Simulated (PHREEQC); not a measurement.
Solution (20 °C): 5.4 mmol/kgw KF and 1.4 mmol/kgw FeCl3. Closed to the air; pH follows from the charge balance.

All values are PHREEQC results (ion-association model, phreeqc.dat), not measurements.

Task: Give the saturation index SI = log(IAP/K) of Sylvite (KCl), Fe(OH)3(a) (Fe(OH)3), Hematite (Fe2O3), Goethite (FeOOH), before anything precipitates. Which could form?

Result: Sylvite -5.59; Fe(OH)3(a) +1.15; Hematite +15.70; Goethite +6.86. Supersaturated: Fe(OH)3(a), Hematite, Goethite. (pH 4.86.)

Fluoro complexes past AlF4- and FeF3 are missing from the database.

A positive SI says that a solid can form, not how fast.
